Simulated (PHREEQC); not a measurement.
Solution (55 °C): 0.008 mol/kgw SrCl2, 0.16 mol/kgw Na2SO4 and 0.16 mol/kgw MgSO4. Closed to the air; pH follows from the charge balance.

All values are PHREEQC results (ion-association model, phreeqc.dat), not measurements.

Task: The ionic strength comes out as 0.551 mol/kgw. What activity coefficients do Mg+2, Cl-, SO4-2, Sr+2, MgOH+ get?

Result: Mg+2 0.27, Cl- 0.63, SO4-2 0.18, Sr+2 0.23, MgOH+ 0.70.

No solid was allowed to form. Examples of supersaturated solids here: Celestite. Others may be too. Constants without temperature data keep their 25 °C values here.
